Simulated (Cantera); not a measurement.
Input: 1 mol Si, a varied amount of Br2, held at 1598.15 K and 94.0 Pa.

These are equilibrium values from Cantera (NASA tables, ideal gas, pure condensed phases), not measurements of a reactor. Candidate condensed phases: Br2, Si; 9 gas species. The tables' values for SiBr3, SiBr are old estimates; treat these amounts as uncertain. Rates play no part.

x: gas mole fraction; n: condensed amount in mol.

```
n(Br2) (mol)    x Br  x SiBr2  x SiBr3   x SiBr4    x Br2    x SiBr  n Si(s)
------------  ------  -------  -------  --------  -------  --------  -------
0.52          0.0723    0.920  0.00536  0.000430  2.06e-5   0.00224    0.501
1.6            0.525    0.444   0.0188    0.0109  0.00109  0.000149        0
2.7            0.762    0.212   0.0130    0.0110  0.00229   4.90e-5        0
3.8            0.841    0.138  0.00934   0.00872  0.00279   2.89e-5        0
4.9            0.881        ?  0.00724         ?  0.00306   2.04e-5        0
6              0.904   0.0810  0.00589   0.00592  0.00322   1.58e-5        0
7.1            0.920        ?  0.00497         ?  0.00333   1.29e-5        0
8.1            0.930   0.0580  0.00434   0.00449  0.00341   1.10e-5        0
```

Question: Some entries are withheld; supply them.

Answer: 
- 7.1, x SiBr2: 0.0671
- 7.1, x SiBr4: 0.00507
- 4.9, x SiBr2: 0.102
- 4.9, x SiBr4: 0.00708
